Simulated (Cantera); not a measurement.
Input: 1 mol CH4, 1.2 mol CO2, 19 mol N2, held at 0.510 bar.

Equilibrium computed with Cantera from the NASA thermochemical tables; the gas is ideal and each condensed phase is pure. Candidate condensed phases: C, C6H6, C7H8, C8H18, H2O; 169 gas species. Ions and electrons are included (thermal ionisation). Rates play no part. All values below are at 4500 K.

Base state: N2 0.739, H 0.155, CO 0.0860, N 0.0108, O 0.00747, H2 0.00102, NO 0.000510, C 0.000123 (mole fractions); condensed: gas only.

Question: What changes in the equilibrium state with this change: N2 from 19 to 1.5 mol?

Answer: 
```json
[
 {"species": "H", "before": "0.155", "after": "0.489"},
 {"species": "CO", "before": "0.0860", "after": "0.281"},
 {"species": "N2", "before": "0.739", "after": "0.188"},
 {"species": "H2", "before": "0.00102", "after": "0.0102"},
 {"species": "O", "before": "0.00747", "after": "0.0238"},
 {"species": "N", "before": "0.0108", "after": "0.00547"},
 {"species": "H2O", "before": "8.48e-7", "after": "2.71e-5"},
 {"species": "CO2", "before": "7.65e-6", "after": "7.97e-5"},
 {"species": "O2", "before": "2.30e-6", "after": "2.34e-5"},
 {"species": "OH", "before": "9.00e-5", "after": "0.000910"},
 {"species": "CN", "before": "0.000115", "after": "5.93e-5"}
]
```

Question: What changes in the equilibrium state with this change: CO2 from 1.2 to 1.5 mol?

Answer: 
| species | before | after |
|---|---|---|
| N2 | 0.739 | 0.722 |
| H | 0.155 | 0.151 |
| CO | 0.0860 | 0.0957 |
| O | 0.00747 | 0.0178 |
| N | 0.0108 | 0.0107 |
| O2 | 2.30e-6 | 1.31e-5 |
| CO2 | 7.65e-6 | 2.03e-5 |
